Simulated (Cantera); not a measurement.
Standard-state values (1 bar) from the NASA 1993 polynomials, evaluated with Cantera. Values are per mole of reaction as written; species without (g) are pure solids or liquids, kept so even where they would boil at 1 bar.

3 Sr + O3(g) ⇌ 3 SrO

```
T (K)  ΔH° (kJ)  ΔS° (J/K)  ΔG° (kJ)  log10 K
-----  --------  ---------  --------  -------
300     -1917.9     -237.3   -1846.7   321.53
648           …          …         …        …
673           …          …         …        …
698     -1910.8     -222.4   -1755.6   131.38
723     -1910.4     -221.8   -1750.1   126.44
748     -1910.0     -221.2   -1744.5   121.82
773     -1909.6     -220.6   -1739.0   117.51
798     -1909.1     -220.1   -1733.5   113.47
823     -1911.2     -222.6   -1728.0   109.67
```

Some entries are withheld; supply them.


- 648, ΔH° (kJ): -1911.7
- 648, ΔS° (J/K): -223.7
- 648, ΔG° (kJ): -1766.8
- 648, log10 K: 142.42
- 673, ΔH° (kJ): -1911.3
- 673, ΔS° (J/K): -223.0
- 673, ΔG° (kJ): -1761.2
- 673, log10 K: 136.69
